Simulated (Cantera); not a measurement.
Feed: 1 mol Ti, 0.065 mol C3H8, 2.2 mol N2, 14 mol NH3, at 1300 °C and 0.100 bar.

Method: chemical equilibrium by Gibbs-energy minimisation in Cantera with the NASA 1993 tables (ideal gas, pure condensed phases). Candidate condensed phases: C, C6H6, C7H8, C8H18, Ti, TiC, TiN; 93 gas species. TiN: taken at fixed stoichiometry. The numbers say what is thermodynamically allowed, not how fast it happens.

Base state: H2 0.709, N2 0.290, HCN 0.000783, H 0.000108, CH4 9.22e-5, HNC 1.66e-5, C2H2 (acetylene) 1.46e-5 (mole fractions); condensed: C(graphite) + TiN(s).

Question: What changes in the equilibrium state with this change: temperature from 1300 °C to 877 °C?

Answer: 
```json
[
 {"species": "H2", "before": "0.709", "after": "0.708"},
 {"species": "N2", "before": "0.290", "after": "0.291"},
 {"species": "CH4", "before": "9.22e-5", "after": "0.00117"},
 {"species": "HCN", "before": "0.000783", "after": "1.90e-5"},
 {"species": "H", "before": "0.000108", "after": "1.99e-7"},
 {"species": "C2H2 (acetylene)", "before": "1.46e-5", "after": "2.74e-8"},
 {"species": "HNC", "before": "1.66e-5", "after": "7.27e-8"},
 {"species": "C(graphite), mol", "before": "0.167", "after": "0.159"},
 {"species": "TiN(s), mol", "before": "1.00", "after": "1.00"}
]
```

Question: What changes in the equilibrium state with this change: temperature from 1300 °C to 1702 °C?

Answer: 
| species | before | after |
|---|---|---|
| H2 | 0.709 | 0.704 |
| N2 | 0.290 | 0.292 |
| H | 0.000108 | 0.00363 |
| CH4 | 9.22e-5 | 2.57e-6 |
| C2H2 (acetylene) | 1.46e-5 | 5.95e-6 |
| C(graphite), mol | 0.167 | 0 |
| TiN(s), mol | 1.00 | 0.827 |
| TiC(s), mol | 0 | 0.173 |
Mutual solubility and eutectic melting of coexisting phases are not modelled. TiN, TiC: taken at fixed stoichiometry. Condensed phases not in the tables: solid solutions among these carbides, nitrides and lower oxides.

Question: What changes in the equilibrium state with this change: pressure from 0.100 bar to 1.33 mbar?

Answer: 
```json
[
 {"species": "H2", "before": "0.709", "after": "0.706"},
 {"species": "N2", "before": "0.290", "after": "0.292"},
 {"species": "H", "before": "0.000108", "after": "0.000936"},
 {"species": "CH4", "before": "9.22e-5", "after": "1.55e-7"},
 {"species": "C2H2 (acetylene)", "before": "1.46e-5", "after": "2.36e-7"},
 {"species": "HCN", "before": "0.000783", "after": "9.99e-5"},
 {"species": "HNC", "before": "1.66e-5", "after": "2.11e-6"},
 {"species": "C(graphite), mol", "before": "0.167", "after": "0"},
 {"species": "TiN(s), mol", "before": "1.00", "after": "0.808"},
 {"species": "TiC(s), mol", "before": "0", "after": "0.192"}
]
```
Mutual solubility and eutectic melting of coexisting phases are not modelled. TiN, TiC: taken at fixed stoichiometry. Condensed phases not in the tables: solid solutions among these carbides, nitrides and lower oxides.
